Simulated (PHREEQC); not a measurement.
PHREEQC input (ion-association model, wateq4f.dat):

```
SOLUTION 1
  temp 20
  units mol/kgw
  pH 7 charge
  C(4) 0.018
  K 0.036
  S(6) 0.13
  Cu(2) 0.13
END
```

Output:

```
Initial solution 1.

-----------------------------Solution composition------------------------------

	Elements           Molality       Moles

	C(4)              1.800e-02   1.800e-02
	Cu(2)             1.300e-01   1.300e-01
	K                 3.600e-02   3.600e-02
	S(6)              1.300e-01   1.300e-01

----------------------------Description of solution----------------------------

                                       pH  =   5.861      Charge balance
                                       pe  =   4.000
                        Activity of water  =   0.996
                 Ionic strength (mol/kgw)  =   2.893e-01
                       Mass of water (kg)  =   1.000e+00
                 Total alkalinity (eq/kg)  =   3.600e-02
                       Total CO2 (mol/kg)  =   1.800e-02
                       Temperature (°C)  =  20.00
                  Electrical balance (eq)  =  -3.407e-13
 Percent error, 100*(Cat-|An|)/(Cat+|An|)  =  -0.00
                               Iterations  =   9
                                  Total H  = 1.110436e+02
                                  Total O  = 5.609582e+01

----------------------------Distribution of species----------------------------

                                               Log       Log       Log    mole V
   Species          Molality    Activity  Molality  Activity     Gamma  cm³/mol

   H+              1.755e-06   1.377e-06    -5.756    -5.861    -0.105      0.00
   OH-             7.233e-09   4.910e-09    -8.141    -8.309    -0.168     (0)
   H2O             5.551e+01   9.960e-01     1.744    -0.002     0.000     18.05
C(4)          1.800e-02
   CuHCO3+         1.062e-02   7.819e-03    -1.974    -2.107    -0.133     (0)
   CO2             3.455e-03   3.692e-03    -2.462    -2.433     0.029     (0)
   CuCO3           2.397e-03   2.562e-03    -2.620    -2.591     0.029     (0)
   HCO3-           1.528e-03   1.108e-03    -2.816    -2.955    -0.139     (0)
   Cu(CO3)2-2      3.721e-07   1.093e-07    -6.429    -6.961    -0.532     (0)
   CO3-2           1.224e-07   3.390e-08    -6.912    -7.470    -0.557     (0)
Cu(2)         1.300e-01
   CuSO4           5.050e-02   5.398e-02    -1.297    -1.268     0.029     (0)
   Cu+2            4.756e-02   1.407e-02    -1.323    -1.852    -0.529     (0)
   CuHCO3+         1.062e-02   7.819e-03    -1.974    -2.107    -0.133     (0)
   Cu2(OH)2+2      9.314e-03   2.736e-03    -2.031    -2.563    -0.532     (0)
   CuCO3           2.397e-03   2.562e-03    -2.620    -2.591     0.029     (0)
   CuOH+           1.470e-04   1.018e-04    -3.833    -3.992    -0.160     (0)
   Cu(OH)2         1.439e-04   1.538e-04    -3.842    -3.813     0.029     (0)
   Cu(CO3)2-2      3.721e-07   1.093e-07    -6.429    -6.961    -0.532     (0)
   Cu(OH)3-        9.103e-12   6.702e-12   -11.041   -11.174    -0.133     (0)
   Cu(OH)4-2       3.292e-18   9.671e-19   -17.483   -18.015    -0.532     (0)
H(0)          2.643e-23
   H2              1.321e-23   1.412e-23   -22.879   -22.850     0.029     (0)
K             3.600e-02
   K+              3.219e-02   2.207e-02    -1.492    -1.656    -0.164     (0)
   KSO4-           3.806e-03   2.762e-03    -2.419    -2.559    -0.139     (0)
O(0)          0.000e+00
   O2              0.000e+00   0.000e+00   -48.354   -48.325     0.029     (0)
S(6)          1.300e-01
   SO4-2           7.569e-02   1.946e-02    -1.121    -1.711    -0.590     (0)
   CuSO4           5.050e-02   5.398e-02    -1.297    -1.268     0.029     (0)
   KSO4-           3.806e-03   2.762e-03    -2.419    -2.559    -0.139     (0)
   HSO4-           3.320e-06   2.341e-06    -5.479    -5.631    -0.152     (0)

------------------------------Saturation indices-------------------------------

  Phase               SI** log IAP   log K(293 K,   1 atm)

  Antlerite         7.88     16.17    8.29  Cu3(OH)4SO4
  Azurite           7.84     11.98    4.14  Cu3(OH)2(CO3)2
  Brochantite      10.70     26.04   15.34  Cu4(OH)6SO4
  Chalcanthite     -0.91     -3.57   -2.66  CuSO4:5H2O
  CO2(g)           -1.03     -2.43   -1.41  CO2
  Cu(OH)2           1.04      9.87    8.83  Cu(OH)2
  CuCO3             0.31     -9.32   -9.63  CuCO3
  CuOCuSO4         -5.67      6.31   11.97  CuO:CuSO4
  CuSO4            -6.80     -3.56    3.24  CuSO4
  H2(g)           -19.72    -22.85   -3.13  H2
  H2O(g)           -1.64     -0.00    1.64  H2O
  Langite           8.75     26.04   17.29  Cu4(OH)6SO4:H2O
  Malachite         5.52     10.92    5.40  Cu2(OH)2CO3
  O2(g)           -45.47    -48.32   -2.85  O2
  Tenorite          2.06      9.87    7.81  CuO

**For a gas, SI = log10(fugacity). Fugacity = pressure * phi / 1 atm.
  For ideal gases, phi = 1.
```

No solid was allowed to form. Examples of supersaturated solids here: Malachite, Brochantite. Others may be too. Rows of some solids may be left out of the saturation table. The pe isn't typed and stays at its default of 4, so the indices of metals, sulfur and redox gases mean little.
